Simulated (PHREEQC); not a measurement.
**Arsenic or selenium liquor: an equilibrium model**

A solution holds 0.005 mol H3AsO3, 5.8e-05 mol H2SO4 and 0.01 mol NaCl per kg of water, at 25 °C. Closed to the air; pH follows from the charge balance.

Model: ion-association model, wateq4f.dat, run in PHREEQC.

Give the saturation index SI = log(IAP/K) of Arsenolite (As2O3), Halite (NaCl), before anything precipitates. Which could form?

Arsenolite -3.22; Halite -5.67. All of them are undersaturated. (pH 3.98.)

A positive SI says that a solid can form, not how fast.
